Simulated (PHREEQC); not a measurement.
**Copper plating or etch bath (model solution)**

Solution (35 °C): 0.055 mol Cu(NO3)2 and 0.12 mol KCl per kg of water. Closed to the air; pH follows from the charge balance.

Model: ion-association model, wateq4f.dat, run in PHREEQC.

### Question
Give the saturation index SI = log(IAP/K) of Atacamite (Cu2(OH)3Cl), Cu2(OH)3NO3 (Cu2(OH)3NO3), Tenorite (CuO), Cu(OH)2 (Cu(OH)2), before anything precipitates. Which could form?

### Answer
Atacamite +1.16; Cu2(OH)3NO3 -0.79; Tenorite -0.52; Cu(OH)2 -1.54. Supersaturated: Atacamite. (pH 4.29.)
